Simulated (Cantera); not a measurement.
Feed: 1 mol CHF₃, 0.52 mol F₂, equilibrated at 1052 °C and 1.00 bar.

Cantera equilibrium calculation (NASA polynomials, part measured and part estimated; ideal gas, pure solids and liquids). Candidate condensed phases: C, C₆H₆, C₇H₈, C₈H₁₈; 95 gas species. Gases not in the tables: C₂F₆ and larger saturated fluorocarbons. Kinetics and transport are ignored.

Base state: HF 0.568, CF₄ 0.432, CHF₃ 1.04e-5 (mole fractions); condensed: C(graphite).

Problem. What changes in the equilibrium state with this change: temperature from 1052 °C to 1975 °C?

Solution. 
```
species            before     after
----------------  -------  --------
HF                  0.568     0.552
CF₄                 0.432     0.391
CF₂               1.45e-6    0.0431
F                 5.60e-8   0.00732
CF                  <1e-9  0.000100
C₂F₄                <1e-9   1.46e-5
CF₃               1.51e-6   0.00636
CHF₃              1.04e-5   4.95e-5
C(graphite), mol    0.240     0.201
```
The tables' values for C₂F₄ are old estimates; treat these amounts as uncertain.
